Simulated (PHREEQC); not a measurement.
Part of a PHREEQC output (ion-association model, wateq4f.dat) (species under 1e-09 mol/kgw left out):

```
Initial solution 1.

-----------------------------Solution composition------------------------------

	Elements           Molality       Moles

	As(5)             9.800e-04   9.800e-04
	Cl                2.300e-04   2.300e-04
	Na                2.190e-03   2.190e-03
	S(6)              1.600e-03   1.600e-03

----------------------------Description of solution----------------------------

                                       pH  =   2.799      Charge balance
                                       pe  =   4.000
                        Activity of water  =   1.000
                 Ionic strength (mol/kgw)  =   5.214e-03
                       Mass of water (kg)  =   1.000e+00
                 Total alkalinity (eq/kg)  =  -2.220e-03
                       Temperature (°C)  =  45.00
                  Electrical balance (eq)  =   1.700e-16
 Percent error, 100*(Cat-|An|)/(Cat+|An|)  =   0.00
                               Iterations  =  10
                                  Total H  = 1.110166e+02
                                  Total O  = 5.551654e+01

----------------------------Distribution of species----------------------------

                                               Log       Log       Log    mole V
   Species          Molality    Activity  Molality  Activity     Gamma  cm³/mol

   H+              1.707e-03   1.588e-03    -2.768    -2.799    -0.031      0.00
   H2O             5.551e+01   9.999e-01     1.744    -0.000     0.000     18.19
As(5)         9.800e-04
   H2AsO4-         7.262e-04   6.703e-04    -3.139    -3.174    -0.035     (0)
   H3AsO4          2.537e-04   2.540e-04    -3.596    -3.595     0.001     (0)
   HAsO4-2         4.366e-08   3.169e-08    -7.360    -7.499    -0.139     (0)
Cl            2.300e-04
   Cl-             2.300e-04   2.121e-04    -3.638    -3.673    -0.035     (0)
Na            2.190e-03
   Na+             2.178e-03   2.012e-03    -2.662    -2.696    -0.034     (0)
   NaSO4-          1.191e-05   1.102e-05    -4.924    -4.958    -0.034     (0)
S(6)          1.600e-03
   SO4-2           1.329e-03   9.701e-04    -2.876    -3.013    -0.137     (0)
   HSO4-           2.591e-04   2.393e-04    -3.587    -3.621    -0.034     (0)
   NaSO4-          1.191e-05   1.102e-05    -4.924    -4.958    -0.034     (0)

------------------------------Saturation indices-------------------------------

  Phase               SI** log IAP   log K(318 K,   1 atm)

  As2O5(cr)       -15.07     -7.19    7.88  As2O5
  H2(g)           -13.60    -16.83   -3.23  H2
  H2O(g)           -1.03     -0.00    1.03  H2O
  Halite           -7.99     -6.37    1.62  NaCl
  Mirabilite       -8.17     -8.41   -0.24  Na2SO4:10H2O
  O2(g)           -49.66    -52.67   -3.01  O2
  Thenardite       -8.20     -8.41   -0.21  Na2SO4

**For a gas, SI = log10(fugacity). Fugacity = pressure * phi / 1 atm.
  For ideal gases, phi = 1.
```

### Question
What share of the S does its main species hold, and what mean charge does dissolved S carry?

### Answer
SO4-2 holds 83 % of the S; over all its species the charge per S is -1.83.

Precipitation was switched off in this run. At this temperature some constants are extrapolated from 25 °C, and those without enthalpy data are left unchanged. Rows of some solids may be left out of the saturation table. The pe isn't typed and stays at its default of 4, so the indices of metals, sulfur and redox gases mean little. Solids whose constants lack an enthalpy keep their 25 °C log K in the table.
